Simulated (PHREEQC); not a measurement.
PHREEQC input (ion-association model, wateq4f.dat):

```
SOLUTION 1
  temp 75
  units mmol/kgw
  pH 7 charge
  Cl 4.8
  Pb 2.4
  N(5) 1.2
END
```

Output (species under 1e-08 mol/kgw left out):

```
Initial solution 1.

-----------------------------Solution composition------------------------------

	Elements           Molality       Moles

	Cl                4.800e-03   4.800e-03
	N(5)              1.200e-03   1.200e-03
	Pb                2.400e-03   2.400e-03

----------------------------Description of solution----------------------------

                                       pH  =   2.959      Charge balance
                                       pe  =   4.000
                        Activity of water  =   1.000
                 Ionic strength (mol/kgw)  =   7.184e-03
                       Mass of water (kg)  =   1.000e+00
                 Total alkalinity (eq/kg)  =  -1.200e-03
                       Temperature (°C)  =  75.00
                  Electrical balance (eq)  =   9.269e-18
 Percent error, 100*(Cat-|An|)/(Cat+|An|)  =   0.00
                               Iterations  =  10
                                  Total H  = 1.110136e+02
                                  Total O  = 5.550982e+01

----------------------------Distribution of species----------------------------

                                               Log       Log       Log    mole V
   Species          Molality    Activity  Molality  Activity     Gamma  cm³/mol

   H+              1.200e-03   1.099e-03    -2.921    -2.959    -0.038      0.00
   H2O             5.551e+01   9.998e-01     1.744    -0.000     0.000     18.48
Cl            4.800e-03
   Cl-             4.212e-03   3.812e-03    -2.375    -2.419    -0.043     (0)
   PbCl+           5.848e-04   5.298e-04    -3.233    -3.276    -0.043     (0)
   PbCl2           1.436e-06   1.438e-06    -5.843    -5.842     0.001     (0)
N(5)          1.200e-03
   NO3-            1.179e-03   1.065e-03    -2.928    -2.973    -0.044     (0)
   PbNO3+          2.100e-05   1.903e-05    -4.678    -4.721    -0.043     (0)
Pb            2.400e-03
   Pb+2            1.793e-03   1.208e-03    -2.746    -2.918    -0.172     (0)
   PbCl+           5.848e-04   5.298e-04    -3.233    -3.276    -0.043     (0)
   PbNO3+          2.100e-05   1.903e-05    -4.678    -4.721    -0.043     (0)
   PbCl2           1.436e-06   1.438e-06    -5.843    -5.842     0.001     (0)
   PbOH+           2.364e-08   2.142e-08    -7.626    -7.669    -0.043     (0)

------------------------------Saturation indices-------------------------------

  Phase               SI** log IAP   log K(348 K,   1 atm)

  Cotunnite        -3.58     -7.76   -4.18  PbCl2
  H2(g)           -13.92    -17.25   -3.34  H2
  H2O(g)           -0.40     -0.00    0.40  H2O
  Litharge         -8.00      3.00   11.00  PbO
  Massicot         -8.14      3.00   11.14  PbO
  Minium          -39.96     22.92   62.87  Pb3O4
  O2(g)           -40.96    -44.06   -3.10  O2
  Pb(OH)2          -3.68      3.00    6.68  Pb(OH)2
  Pb2O(OH)2       -20.20      6.00   26.20  PbO:Pb(OH)2
  Pb2O3           -41.12     19.92   61.04  Pb2O3
  PbMetal         -15.23    -10.92    4.31  Pb
  PbO:0.3H2O       -9.98      3.00   12.98  PbO:0.33H2O
  Plattnerite     -24.94     16.92   41.85  PbO2

**For a gas, SI = log10(fugacity). Fugacity = pressure * phi / 1 atm.
  For ideal gases, phi = 1.
```

Precipitation was switched off in this run. Species that the database lacks are ignored. Constants without temperature data keep their 25 °C values here. Rows of some solids may be left out of the saturation table. The pe isn't typed and stays at its default of 4, so the indices of metals, sulfur and redox gases mean little. Solids whose constants lack an enthalpy keep their 25 °C log K in the table.
